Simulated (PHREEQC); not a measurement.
PHREEQC input (ion-association model, wateq4f.dat):

```
SOLUTION 1
  temp 20
  units mol/kgw
  pH 7 charge
  N(5) 0.28
  Ni 0.14
  S(6) 0.29
  Na 0.58
END
```

Output (species under 1e-08 mol/kgw left out):

```
Initial solution 1.

-----------------------------Solution composition------------------------------

	Elements           Molality       Moles

	N(5)              2.800e-01   2.800e-01
	Na                5.800e-01   5.800e-01
	Ni                1.400e-01   1.400e-01
	S(6)              2.900e-01   2.900e-01

----------------------------Description of solution----------------------------

                                       pH  =   6.126      Charge balance
                                       pe  =   4.000
                        Activity of water  =   0.981
                 Ionic strength (mol/kgw)  =   8.420e-01
                       Mass of water (kg)  =   1.000e+00
                 Total alkalinity (eq/kg)  =  -5.227e-15
                       Temperature (°C)  =  20.00
                  Electrical balance (eq)  =   9.240e-11
 Percent error, 100*(Cat-|An|)/(Cat+|An|)  =   0.00
                               Iterations  =   8
                                  Total H  = 1.110124e+02
                                  Total O  = 5.750622e+01

----------------------------Distribution of species----------------------------

                                               Log       Log       Log    mole V
   Species          Molality    Activity  Molality  Activity     Gamma  cm³/mol

   H+              9.975e-07   7.476e-07    -6.001    -6.126    -0.125      0.00
   OH-             1.499e-08   8.904e-09    -7.824    -8.050    -0.226     (0)
   H2O             5.551e+01   9.805e-01     1.744    -0.009     0.000     18.05
N(5)          2.800e-01
   NO3-            2.800e-01   1.597e-01    -0.553    -0.797    -0.244     (0)
Na            5.800e-01
   Na+             5.149e-01   3.666e-01    -0.288    -0.436    -0.148     (0)
   NaSO4-          6.509e-02   4.331e-02    -1.187    -1.363    -0.177     (0)
Ni            1.400e-01
   NiSO4           7.909e-02   9.601e-02    -1.102    -1.018     0.084     (0)
   Ni+2            6.053e-02   2.113e-02    -1.218    -1.675    -0.457     (0)
   Ni(SO4)2-2      3.756e-04   1.311e-04    -3.425    -3.882    -0.457     (0)
   NiOH+           3.481e-06   2.676e-06    -5.458    -5.573    -0.114     (0)
S(6)          2.900e-01
   SO4-2           1.451e-01   2.434e-02    -0.838    -1.614    -0.775     (0)
   NiSO4           7.909e-02   9.601e-02    -1.102    -1.018     0.084     (0)
   NaSO4-          6.509e-02   4.331e-02    -1.187    -1.363    -0.177     (0)
   Ni(SO4)2-2      3.756e-04   1.311e-04    -3.425    -3.882    -0.457     (0)
   HSO4-           2.504e-06   1.590e-06    -5.601    -5.799    -0.197     (0)

------------------------------Saturation indices-------------------------------

  Phase               SI** log IAP   log K(293 K,   1 atm)

  Bunsenite        -2.18     10.57   12.75  NiO
  H2(g)           -20.25    -23.38   -3.13  H2
  H2O(g)           -1.65     -0.01    1.64  H2O
  Mirabilite       -1.22     -2.57   -1.35  Na2SO4:10H2O
  Morenosite       -0.95     -3.35   -2.40  NiSO4:7H2O
  Ni(OH)2           0.14     10.56   10.42  Ni(OH)2
  Ni4(OH)6SO4      -3.61     28.39   32.00  Ni4(OH)6SO4
  O2(g)           -44.42    -47.28   -2.85  O2
  Retgersite       -1.29     -3.34   -2.05  NiSO4:6H2O
  Thenardite       -2.31     -2.49   -0.17  Na2SO4

**For a gas, SI = log10(fugacity). Fugacity = pressure * phi / 1 atm.
  For ideal gases, phi = 1.
```

No solid was allowed to form. Examples of supersaturated solids here: Ni(OH)2. Others may be too. Ionic strength above about 0.7 mol/kgw puts this run outside the model's range. Rows of some solids may be left out of the saturation table. The pe isn't typed and stays at its default of 4, so the indices of metals, sulfur and redox gases mean little.
